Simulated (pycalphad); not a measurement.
Invariant reactions of V-Zr

All values are pycalphad results on the COST 507 light-alloy database (1999) (1 atm), not direct measurements. These are 1990s assessments: newer ones move some temperatures and phases. Kinetics are ignored, which matters at the lower temperatures.

| type | reaction on cooling | T (°C) | Zr in phase 1 (at.%) | Zr in phase 2 (at.%) | Zr in phase 3 (at.%) |
|---|---|---|---|---|---|
| peritectic | BCC_A2 + LIQUID → V2ZR | 1279.6 | 4.6 | 33.3 | 49.4 |
| eutectic | LIQUID → V2ZR + BCC_A2 | 1237.1 | 33.3 | 54.8 | 83.9 |
| eutectoid | BCC_A2 → V2ZR + HCP_A3 | 789.8 | 33.3 | 92.7 | 95.9 |

Phases 1 to 3 are ordered by rising Zr content. The map covers 227 °C to 2127 °C; reactions that its mapper missed or could not classify are not listed.

Database names, with the compositions (at.%) that they take in these runs: V2ZR: V 67 Zr 33. BCC_A2 is bcc; HCP_A3 is hcp.
